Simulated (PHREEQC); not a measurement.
PHREEQC input (Pitzer model, pitzer.dat):

```
SOLUTION 1
  temp 25
  units mol/kgw
  pH 7 charge
  Cl 1.5
  S(6) 0.17
  Mg 0.17
END
```

Output (species under 1e-12 mol/kgw left out):

```
Initial solution 1.

-----------------------------Solution composition------------------------------

	Elements           Molality       Moles

	Cl                1.500e+00   1.500e+00
	Mg                1.700e-01   1.700e-01
	S(6)              1.700e-01   1.700e-01

----------------------------Description of solution----------------------------

                                       pH  =  -0.306      Charge balance
                                       pe  =   4.000
    Specific Conductance (µS/cm,  25°C)  = 329406
                        Density (g/cm³)  =   1.03909
                               Volume (L)  =   1.03471
                        Activity of water  =   0.937
                 Ionic strength (mol/kgw)  =   1.925e+00
                       Mass of water (kg)  =   1.000e+00
                 Total alkalinity (eq/kg)  =  -1.500e+00
                       Temperature (°C)  =  25.00
                  Electrical balance (eq)  =   8.735e-12
 Percent error, 100*(Cat-|An|)/(Cat+|An|)  =   0.00
                               Iterations  =  23
                         Gamma iterations  =   5
                      Osmotic coefficient  =   1.12647
                         Density of water  =   0.99704
                                  Total H  = 1.125124e+02
                                  Total O  = 5.618622e+01

----------------------------Distribution of species----------------------------

                                                    MacInnes  MacInnes
                                MacInnes       Log       Log       Log    mole V
   Species          Molality    Activity  Molality  Activity     Gamma  cm³/mol

   H+              1.372e+00   2.023e+00     0.137     0.306     0.168      0.00
   H2O             5.551e+01   9.369e-01     1.744    -0.028     0.000     18.07
Cl            1.500e+00
   Cl-             1.500e+00   8.623e-01     0.176    -0.064    -0.240     19.27
Mg            1.700e-01
   Mg+2            1.700e-01   1.205e-01    -0.770    -0.919    -0.150    -19.65
S(6)          1.700e-01
   HSO4-           1.276e-01   9.606e-02    -0.894    -1.017    -0.123     41.39
   SO4-2           4.240e-02   4.985e-04    -1.373    -3.302    -1.930     21.16

------------------------------Saturation indices-------------------------------

  Phase               SI** log IAP   log K(298 K,   1 atm)

  Bischofite       -5.81     -1.22    4.59  MgCl2:6H2O
  Brucite         -18.70    -29.58  -10.88  Mg(OH)2
  Epsomite         -2.57     -4.42   -1.85  MgSO4:7H2O
  H2O(g)           -1.53     -0.03    1.50  H2O
  Hexahydrite      -2.82     -4.39   -1.57  MgSO4:6H2O
  Kieserite        -3.98     -4.25   -0.27  MgSO4:H2O
  Leonhardite      -3.45     -4.33   -0.89  MgSO4:4H2O
  MgCl2_2H2O      -15.66     -1.10   14.56  MgCl2:2H2O
  MgCl2_4H2O       -8.14     -1.16    6.98  MgCl2:4H2O
  Pentahydrite     -3.08     -4.36   -1.28  MgSO4:5H2O

**For a gas, SI = log10(fugacity). Fugacity = pressure * phi / 1 atm.
  For ideal gases, phi = 1.
```

No solid was allowed to form. In brines, pH and single-ion activities rest on the MacInnes convention. Rows of some solids may be left out of the saturation table. The pe isn't typed and stays at its default of 4, so the indices of metals, sulfur and redox gases mean little.
